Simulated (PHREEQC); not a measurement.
H2SO4 is added in steps, without added water, to 1 kg of water holding 0.013 mol HF, 0.0004 mol NaF and 3.5e-06 mol H4SiO4, at 25 °C. Oxygen alone is held at its pressure in air (log pO2 = -0.68). The system is closed to CO2. The run lets SiO2(a) precipitate or redissolve, and no other solid.

Base run: PHREEQC, ion-association model, phreeqc.dat. Each further column changes one thing. The table gives F- (mol/kgw).

| H2SO4 added (mol) | base | temperature from 25 to 55 °C | NaF replaced by Na2SiO3 at the same molality | H4SiO4 from 3.5e-06 to 3.5e-07 mol/kgw | no solid may form |
|---|---|---|---|---|---|
| 0 | 0.00291 | 0.00229 | 0.00242 | 0.00292 | 0.00291 |
| 0.0028 | 0.00155 | 0.00107 | 0.00123 | 0.00156 | 0.00155 |
| 0.0049 | 0.00114 | 0.000757 | 0.000894 | 0.00114 | 0.00114 |
| 0.0077 | 0.000846 | 0.000553 | 0.000664 | 0.000848 | 0.000846 |
| 0.0105 | 0.000681 | 0.000441 | 0.000535 | 0.000682 | 0.000681 |
| 0.0126 | 0.000598 | 0.000385 | 0.000469 | 0.000599 | 0.000598 |
| 0.0154 | 0.000517 | 0.000331 | 0.000406 | 0.000517 | 0.000517 |
| 0.0175 | 0.000470 | 0.000300 | 0.000370 | 0.000471 | 0.000470 |
| 0.0203 | 0.000422 | 0.000268 | 0.000332 | 0.000422 | 0.000422 |
| 0.0231 | 0.000383 | 0.000243 | 0.000301 | 0.000384 | 0.000383 |
| 0.0252 | 0.000359 | 0.000227 | 0.000283 | 0.000360 | 0.000359 |
| 0.028 | 0.000332 | 0.000209 | 0.000261 | 0.000332 | 0.000332 |

SiF6-2 is the database's only silicon fluoride. Away from 25 °C the constants follow the database's enthalpies or fits; those with neither stay at their 25 °C values.
